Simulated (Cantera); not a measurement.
An adiabatic, constant-pressure homogeneous reactor starts with CH3OH : O2 : N2 = 1 : 1.58 : 5.94 (molar parts), equivalence ratio 0.95, at 1200 K and 18800 Torr. Integrator tolerance rtol = 1e-08.

Detailed kinetics in Cantera: GRI-Mech 3.0 (53 species, 325 reactions). GRI-Mech 3.0 was tuned for natural gas; its chemistry of methanol as a main component is partial and can be far from experiment. The pressure lies above the range GRI-Mech 3.0 was tuned for (to about 10 atm).

Problem. What does this change do: CH3OH 1 to 0.65 parts?

Solution. 
```json
[
 {"quantity": "time of steepest temperature rise", "before": "0.804 ms", "after": "0.893 ms"},
 {"quantity": "temperature at 0.700 s", "before": "2752 K", "after": "2438 K"},
 {"quantity": "equilibrium temperature", "before": "2752 K", "after": "2438 K"},
 {"quantity": "x(CH3OH) at 0.700 s", "before": "<1e-12 (gas-phase equilibrium <1e-12)", "after": "<1e-12 (gas-phase equilibrium <1e-12)"},
 {"quantity": "x(O2) at 0.700 s", "before": "0.0144 (gas-phase equilibrium 0.0144)", "after": "0.0652 (gas-phase equilibrium 0.0652)"},
 {"quantity": "x(CH2O) at 0.700 s", "before": "1.18e-9 (gas-phase equilibrium 1.18e-9)", "after": "8.02e-12 (gas-phase equilibrium 8.02e-12)"},
 {"quantity": "x(NO2) at 0.700 s", "before": "7.48e-6 (gas-phase equilibrium 7.48e-6)", "after": "2.85e-5 (gas-phase equilibrium 2.85e-5)"},
 {"quantity": "x(H2O2) at 0.700 s", "before": "1.43e-6 (gas-phase equilibrium 1.43e-6)", "after": "1.18e-6 (gas-phase equilibrium 1.18e-6)"},
 {"quantity": "x(CH3) at 0.700 s", "before": "<1e-12 (gas-phase equilibrium <1e-12)", "after": "<1e-12 (gas-phase equilibrium <1e-12)"},
 {"quantity": "x(C2H2) at 0.700 s", "before": "<1e-12 (gas-phase equilibrium <1e-12)", "after": "<1e-12 (gas-phase equilibrium <1e-12)"}
]
```
